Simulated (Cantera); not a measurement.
## Stirred combustor or abatement burner

A perfectly stirred reactor is fed with 4.59 % C2H6, 20.1 % O2, 75.3 % N2, at 15.0 bar; it is adiabatic with a 800 K inlet, and is followed from long to short residence time, starting on the burning branch (τ in s: 0.37, 0.12, 0.038, 0.012, 0.0038, 0.0012, 0.00039, 0.00012, 3.9e-05).

Detailed kinetics in Cantera: GRI-Mech 3.0 (53 species, 325 reactions). The pressure lies above the range GRI-Mech 3.0 was tuned for (to about 10 atm).

```json
[
 {"τ (s)": "0.37", "T (K)": "2396", "x C2H6": "4.05e-9", "x O2": "0.0361", "x H2": "0.000634", "x CO2": "0.0870", "x HCO": "9.08e-10", "x CH4": "5.29e-9", "x HO2": "6.50e-6"},
 {"τ (s)": "0.12", "T (K)": "2397", "x C2H6": "1.24e-8", "x O2": "0.0363", "x H2": "0.000636", "x CO2": "0.0870", "x HCO": "1.49e-9", "x CH4": "1.62e-8", "x HO2": "6.54e-6"},
 {"τ (s)": "0.038", "T (K)": "2398", "x C2H6": "3.88e-8", "x O2": "0.0368", "x H2": "0.000642", "x CO2": "0.0870", "x HCO": "3.36e-9", "x CH4": "5.00e-8", "x HO2": "6.66e-6"},
 {"τ (s)": "0.012", "T (K)": "2401", "x C2H6": "1.20e-7", "x O2": "0.0376", "x H2": "0.000659", "x CO2": "0.0869", "x HCO": "9.32e-9", "x CH4": "1.51e-7", "x HO2": "6.89e-6"},
 {"τ (s)": "0.0038", "T (K)": "2402", "x C2H6": "3.70e-7", "x O2": "0.0387", "x H2": "0.000702", "x CO2": "0.0866", "x HCO": "2.82e-8", "x CH4": "4.40e-7", "x HO2": "7.26e-6"},
 {"τ (s)": "0.0012", "T (K)": "2398", "x C2H6": "1.14e-6", "x O2": "0.0396", "x H2": "0.000818", "x CO2": "0.0859", "x HCO": "8.78e-8", "x CH4": "1.18e-6", "x HO2": "7.92e-6"},
 {"τ (s)": "0.00039", "T (K)": "2383", "x C2H6": "3.33e-6", "x O2": "0.0407", "x H2": "0.00111", "x CO2": "0.0842", "x HCO": "2.66e-7", "x CH4": "2.64e-6", "x HO2": "9.52e-6"},
 {"τ (s)": "0.00012", "T (K)": "2346", "x C2H6": "9.89e-6", "x O2": "0.0426", "x H2": "0.00176", "x CO2": "0.0804", "x HCO": "8.55e-7", "x CH4": "5.24e-6", "x HO2": "1.41e-5"},
 {"τ (s)": "3.9e-5", "T (K)": "2283", "x C2H6": "2.77e-5", "x O2": "0.0459", "x H2": "0.00281", "x CO2": "0.0739", "x HCO": "2.67e-6", "x CH4": "1.13e-5", "x HO2": "2.52e-5"}
]
```
x: mole fraction; the columns are a selection and need not sum to one.
